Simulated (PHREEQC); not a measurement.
Part of a PHREEQC output (ion-association model, wateq4f.dat) (species under 1e-09 mol/kgw left out):

```
Initial solution 1.

-----------------------------Solution composition------------------------------

	Elements           Molality       Moles

	B                 1.900e-03   1.900e-03
	N(-3)             2.900e-01   2.900e-01

----------------------------Description of solution----------------------------

                                       pH  =  11.344      Charge balance
                                       pe  =   4.000
                        Activity of water  =   0.995
                 Ionic strength (mol/kgw)  =   3.476e-03
                       Mass of water (kg)  =   1.000e+00
                 Total alkalinity (eq/kg)  =   2.900e-01
                       Temperature (°C)  =  20.00
                  Electrical balance (eq)  =   5.826e-13
 Percent error, 100*(Cat-|An|)/(Cat+|An|)  =   0.00
                               Iterations  =   9
                                  Total H  = 1.118913e+02
                                  Total O  = 5.551351e+01

----------------------------Distribution of species----------------------------

                                               Log       Log       Log    mole V
   Species          Molality    Activity  Molality  Activity     Gamma  cm³/mol

   OH-             1.591e-03   1.492e-03    -2.798    -2.826    -0.028     (0)
   H2O             5.551e+01   9.950e-01     1.744    -0.002     0.000     18.05
B             1.900e-03
   H2BO3-          1.885e-03   1.765e-03    -2.725    -2.753    -0.028     (0)
   H3BO3           1.523e-05   1.524e-05    -4.817    -4.817     0.000     (0)
N(-3)         2.900e-01
   NH3             2.865e-01   2.865e-01    -0.543    -0.543     0.000     (0)
   NH4+            3.476e-03   3.261e-03    -2.459    -2.487    -0.028     (0)

------------------------------Saturation indices-------------------------------

  Phase               SI** log IAP   log K(293 K,   1 atm)

  H2(g)           -30.69    -33.82   -3.13  H2
  H2O(g)           -1.64     -0.00    1.64  H2O
  NH3(g)           -2.41     -0.54    1.87  NH3
  O2(g)           -23.54    -26.39   -2.85  O2

**For a gas, SI = log10(fugacity). Fugacity = pressure * phi / 1 atm.
  For ideal gases, phi = 1.
```

Question: What share of the N does its main species hold, and what mean charge does dissolved N carry?

Answer: NH3 holds 99 % of the N; over all its species the charge per N is 0.01.

Precipitation was switched off in this run. Rows of some solids may be left out of the saturation table. The pe isn't typed and stays at its default of 4, so the indices of metals, sulfur and redox gases mean little.
